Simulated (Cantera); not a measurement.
A perfectly stirred reactor is fed with 0.313 % C2H4, 1.95 % O2, 97.7 % N2, equivalence ratio 0.48, at 4.93 atm; it is held at 1175 K, and followed from long to short residence time.

Computed with Cantera and GRI-Mech 3.0 (53 species, 325 reactions). GRI-Mech 3.0 was tuned for natural gas; its chemistry of ethylene as a main component is partial and can be far from experiment.

Predict: x(C2H4) at τ = 9.60 s; x(O2) at τ = 9.60 s; x(CH3) at τ = 9.60 s; x(NO) at τ = 9.60 s; x(H2O) at τ = 9.60 s; x(C2H4) at τ = 89.0 ms; x(O2) at τ = 89.0 ms; x(CH3) at τ = 89.0 ms; x(NO) at τ = 89.0 ms; x(H2O) at τ = 89.0 ms.


| Quantity | Result |
|---|---|
| x(C2H4) at τ = 9.60 s | 3.30e-6 |
| x(O2) at τ = 9.60 s | 0.0102 |
| x(CH3) at τ = 9.60 s | 2.39e-8 |
| x(NO) at τ = 9.60 s | 5.60e-8 |
| x(H2O) at τ = 9.60 s | 0.00624 |
| x(C2H4) at τ = 89.0 ms | 4.68e-5 |
| x(O2) at τ = 89.0 ms | 0.0109 |
| x(CH3) at τ = 89.0 ms | 5.98e-7 |
| x(NO) at τ = 89.0 ms | 1.28e-8 |
| x(H2O) at τ = 89.0 ms | 0.00609 |
